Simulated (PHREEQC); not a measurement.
Make-up at 25 °C: 0.02 mol/kgw NaHCO3, 7.2e-05 mol/kgw Na2HPO4 and 0.00086 mol/kgw NaCl. Closed to the air; pH follows from the charge balance.

Equilibrium calculation in PHREEQC: ion-association model, phreeqc.dat.

Problem. The ionic strength comes out as 0.0211 mol/kgw. What activity coefficients do H2PO4-, HCO3-, Cl-, HPO4-2, NaCO3- get?

Solution. H2PO4- 0.87, HCO3- 0.87, Cl- 0.86, HPO4-2 0.58, NaCO3- 0.87.

Precipitation was switched off in this run.
